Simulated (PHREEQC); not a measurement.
PHREEQC input (ion-association model, phreeqc.dat):

```
SOLUTION 1
  temp 20
  units mol/kgw
  pH 7 charge
  K 0.1368
  N(5) 0.003
  P 0.13
END
```

Output (species under 1e-12 mol/kgw left out):

```
Initial solution 1.

-----------------------------Solution composition------------------------------

	Elements           Molality       Moles

	K                 1.368e-01   1.368e-01
	N(5)              3.000e-03   3.000e-03
	P                 1.300e-01   1.300e-01

----------------------------Description of solution----------------------------

                                       pH  =   5.315      Charge balance
                                       pe  =   4.000
    Specific Conductance (µS/cm,  20°C)  = 10539
                        Density (g/cm³)  =   1.01063
                               Volume (L)  =   1.00743
                        Activity of water  =   0.995
                 Ionic strength (mol/kgw)  =   1.401e-01
                       Mass of water (kg)  =   1.000e+00
                 Total alkalinity (eq/kg)  =   3.800e-03
                       Temperature (°C)  =  20.00
                  Electrical balance (eq)  =  -1.228e-15
 Percent error, 100*(Cat-|An|)/(Cat+|An|)  =  -0.00
                               Iterations  =   9
                                  Total H  = 1.112686e+02
                                  Total O  = 5.603522e+01

----------------------------Distribution of species----------------------------

                                               Log       Log       Log    mole V
   Species          Molality    Activity  Molality  Activity     Gamma  cm³/mol

   H+              5.960e-06   4.845e-06    -5.225    -5.315    -0.090      0.00
   OH-             1.908e-09   1.406e-09    -8.719    -8.852    -0.132     -3.87
   H2O             5.551e+01   9.954e-01     1.744    -0.002     0.000     18.05
K             1.368e-01
   K+              1.365e-01   1.011e-01    -0.865    -0.995    -0.130      9.11
   KHPO4-          3.095e-04   2.381e-04    -3.509    -3.623    -0.114     38.94
N(5)          3.000e-03
   NO3-            3.000e-03   2.181e-03    -2.523    -2.661    -0.138     29.31
P             1.300e-01
   H2PO4-          1.261e-01   9.699e-02    -0.899    -1.013    -0.114     33.77
   HPO4-2          3.559e-03   1.208e-03    -2.449    -2.918    -0.469      8.09
   KHPO4-          3.095e-04   2.381e-04    -3.509    -3.623    -0.114     38.94
   H3PO4           6.305e-05   6.512e-05    -4.200    -4.186     0.014     47.12
   PO4-3           1.411e-09   1.015e-10    -8.851    -9.993    -1.143    -20.16

------------------------------Saturation indices-------------------------------

  Phase               SI** log IAP   log K(293 K,   1 atm)

  H2(g)           -18.67    -21.76   -3.09  H2
  H2O(g)           -1.64     -0.00    1.63  H2O
  O2(g)           -47.66    -50.51   -2.85  O2

**For a gas, SI = log10(fugacity). Fugacity = pressure * phi / 1 atm.
  For ideal gases, phi = 1.
```

Precipitation was switched off in this run. Rows of some solids may be left out of the saturation table. The pe isn't typed and stays at its default of 4, so the indices of metals, sulfur and redox gases mean little.
